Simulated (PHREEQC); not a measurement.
Consider water at 25 °C with 24 mmol/kgw CuSO4 and 0.37 mmol/kgw NaHCO3. Closed to the air; pH follows from the charge balance.

Computed with PHREEQC (ion-association model, wateq4f.dat).

Problem. Give the saturation index SI = log(IAP/K) of Antlerite (Cu3(OH)4SO4), Cu(OH)2 (Cu(OH)2), before anything precipitates. Which could form?

Solution. Antlerite +3.87; Cu(OH)2 -0.38. Supersaturated: Antlerite. (pH 5.21.)

A positive SI says that a solid can form, not how fast.
